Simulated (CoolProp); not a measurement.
A single-stage vapour-compression cycle with the fluid: evaporating at 223.15 K (dew point), condensing at 275.15 K (bubble point), superheat 8 K, subcooling 5 K, compressor efficiency 0.7, no pressure losses. The same conditions are run with several fluids, on thermodynamics alone (safety and materials aside).

Model: reference Helmholtz-energy equation of state of each fluid (dimethyl ether: Wu 2011; R1123: Akasaka 2020; CHF3 (R23): Penoncello 2003; R22: Kamei 1995; ammonia: Gao 2020; ethane: Bücker 2006), in CoolProp.

Q: Rank dimethyl ether, R1123, CHF3 (R23), R22, ammonia, ethane by cooling COP, highest first.

A: dimethyl ether (2.55), R22 (2.49), R1123 (2.39), ammonia (2.35), ethane (2.20), CHF3 (R23) (2.16)

```json
[
 {"fluid": "dimethyl ether", "pressure ratio": "9.78", "discharge temperature (K)": "345.2", "refrigerating effect (kJ/kg)": "398", "volumetric capacity (kJ/m³)": "283"},
 {"fluid": "R1123", "pressure ratio": "6.57", "discharge temperature (K)": "323.6", "refrigerating effect (kJ/kg)": "159", "volumetric capacity (kJ/m³)": "1240"},
 {"fluid": "CHF3 (R23)", "pressure ratio": "5.50", "discharge temperature (K)": "340.9", "refrigerating effect (kJ/kg)": "148", "volumetric capacity (kJ/m³)": "2860"},
 {"fluid": "R22", "pressure ratio": "8.23", "discharge temperature (K)": "355.7", "refrigerating effect (kJ/kg)": "192", "volumetric capacity (kJ/m³)": "569"},
 {"fluid": "ammonia", "pressure ratio": "11.3", "discharge temperature (K)": "469.5", "refrigerating effect (kJ/kg)": "1220", "volumetric capacity (kJ/m³)": "448"},
 {"fluid": "ethane", "pressure ratio": "4.54", "discharge temperature (K)": "328.8", "refrigerating effect (kJ/kg)": "304", "volumetric capacity (kJ/m³)": "2920"}
]
```
